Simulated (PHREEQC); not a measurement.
Part of a PHREEQC output (ion-association model, phreeqc.dat) (species under 1e-09 mol/kgw left out):

```
Initial solution 1.

-----------------------------Solution composition------------------------------

	Elements           Molality       Moles

	Cl                1.500e-03   1.500e-03
	K                 1.000e-01   1.000e-01
	P                 1.000e-01   1.000e-01

----------------------------Description of solution----------------------------

                                       pH  =   3.831      Charge balance
                                       pe  =   4.000
    Specific Conductance (µS/cm,  12°C)  = 6438
                        Density (g/cm³)  =   1.00882
                               Volume (L)  =   1.00480
                        Activity of water  =   0.997
                 Ionic strength (mol/kgw)  =   1.003e-01
                       Mass of water (kg)  =   1.000e+00
                 Total alkalinity (eq/kg)  =  -1.500e-03
                       Temperature (°C)  =  12.00
                  Electrical balance (eq)  =   3.771e-12
 Percent error, 100*(Cat-|An|)/(Cat+|An|)  =   0.00
                               Iterations  =  10
                                  Total H  = 1.112139e+02
                                  Total O  = 5.590622e+01

----------------------------Distribution of species----------------------------

                                               Log       Log       Log    mole V
   Species          Molality    Activity  Molality  Activity     Gamma  cm³/mol

   H+              1.781e-04   1.475e-04    -3.749    -3.831    -0.082      0.00
   H2O             5.551e+01   9.966e-01     1.744    -0.001     0.000     18.03
Cl            1.500e-03
   Cl-             1.500e-03   1.156e-03    -2.824    -2.937    -0.113     17.74
K             1.000e-01
   K+              9.999e-02   7.680e-02    -1.000    -1.115    -0.115      8.72
   KHPO4-          5.755e-06   4.556e-06    -5.240    -5.341    -0.101     39.53
P             1.000e-01
   H2PO4-          9.851e-02   7.798e-02    -1.007    -1.108    -0.101     33.81
   H3PO4           1.407e-03   1.440e-03    -2.852    -2.842     0.010     46.55
   HPO4-2          7.946e-05   3.042e-05    -4.100    -4.517    -0.417      7.95
   KHPO4-          5.755e-06   4.556e-06    -5.240    -5.341    -0.101     39.53

------------------------------Saturation indices-------------------------------

  Phase               SI** log IAP   log K(285 K,   1 atm)

  H2(g)           -15.69    -18.75   -3.06  H2
  H2O(g)           -1.85     -0.00    1.85  H2O
  O2(g)           -56.48    -59.26   -2.78  O2
  Sylvite          -4.88     -4.05    0.83  KCl

**For a gas, SI = log10(fugacity). Fugacity = pressure * phi / 1 atm.
  For ideal gases, phi = 1.
```

What share of the P does its main species hold, and what mean charge does dissolved P carry?

H2PO4- holds 99 % of the P; over all its species the charge per P is -0.99.

No solid was allowed to form. Species that the database lacks are ignored. Away from 25 °C the constants follow the database's enthalpies or fits; those with neither stay at their 25 °C values. Rows of some solids may be left out of the saturation table. The pe isn't typed and stays at its default of 4, so the indices of metals, sulfur and redox gases mean little. Solids whose constants lack an enthalpy keep their 25 °C log K in the table.
